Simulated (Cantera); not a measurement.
An isothermal, constant-pressure homogeneous reactor starts with C2H4 : O2 : N2 = 0.011 : 0.0027 : 0.31 (molar parts), at 1400 K and 760 Torr.

Detailed kinetics in Cantera: GRI-Mech 3.0 (53 species, 325 reactions). GRI-Mech 3.0 was tuned for natural gas; its chemistry of ethylene as a main component is partial and can be far from experiment. GRI-Mech 3.0 stops at C3 and has no aromatics, soot or wall deposition, so with more carbon than oxygen in the feed, carbon stays in small species such as C2H2 where larger ones or solid carbon would form.

x: mole fraction; the columns are a selection and need not sum to one.

| t (s) | x C2H4 | x O2 | x H2 | x C2H | x CH2O | x OH | x H |
|---|---|---|---|---|---|---|---|
| 1.00e-6 | 0.0340 | 0.00834 | 5.40e-8 | <1e-12 | 2.25e-12 | <1e-12 | 4.84e-11 |
| 3.76e-6 | 0.0340 | 0.00834 | 2.03e-7 | <1e-12 | 3.04e-11 | 5.56e-12 | 2.14e-10 |
| 1.41e-5 | 0.0340 | 0.00834 | 7.66e-7 | <1e-12 | 5.26e-10 | 4.36e-11 | 1.29e-9 |
| 5.31e-5 | 0.0340 | 0.00834 | 3.09e-6 | <1e-12 | 3.46e-8 | [?] | 4.39e-8 |
| 0.000200 | 0.0284 | 0.00589 | 0.00430 | 1.40e-7 | 0.000371 | [?] | 0.000158 |
| 0.000751 | 0.0174 | 0.00154 | 0.0148 | 2.68e-8 | 0.000104 | [?] | 3.20e-5 |
| 0.00282 | 0.0109 | 0.000490 | 0.0208 | 1.01e-8 | 1.81e-5 | [?] | 1.37e-5 |
| 0.0106 | 0.00541 | 0.000160 | 0.0257 | 4.46e-9 | 2.98e-6 | [?] | 5.91e-6 |
| 0.0399 | 0.00209 | 5.37e-5 | 0.0288 | 1.89e-9 | 5.25e-7 | [?] | 2.45e-6 |
| 0.150 | 0.000811 | 1.39e-5 | 0.0300 | 9.19e-10 | 9.34e-8 | [?] | 1.18e-6 |
| 0.564 | 0.000618 | 8.53e-7 | 0.0302 | 6.65e-10 | 6.91e-9 | 1.81e-9 | 8.55e-7 |
| 2.12 | 0.000618 | 7.57e-11 | 0.0304 | 6.50e-10 | 1.69e-9 | 1.72e-9 | 8.38e-7 |
| 7.98 | 0.000624 | <1e-12 | 0.0308 | 6.46e-10 | 1.61e-9 | 1.61e-9 | 8.46e-7 |
| 30.0 | 0.000638 | <1e-12 | 0.0317 | 6.36e-10 | 1.32e-9 | [?] | 8.64e-7 |

**Question.** What belongs in the gaps?

**Answer.** 
- 5.31e-5, x OH: 1.55e-9
- 0.000200, x OH: 1.58e-5
- 0.000751, x OH: 8.00e-7
- 0.00282, x OH: 9.38e-8
- 0.0106, x OH: 1.87e-8
- 0.0399, x OH: 5.89e-9
- 0.150, x OH: 2.58e-9
- 30.0, x OH: 1.34e-9
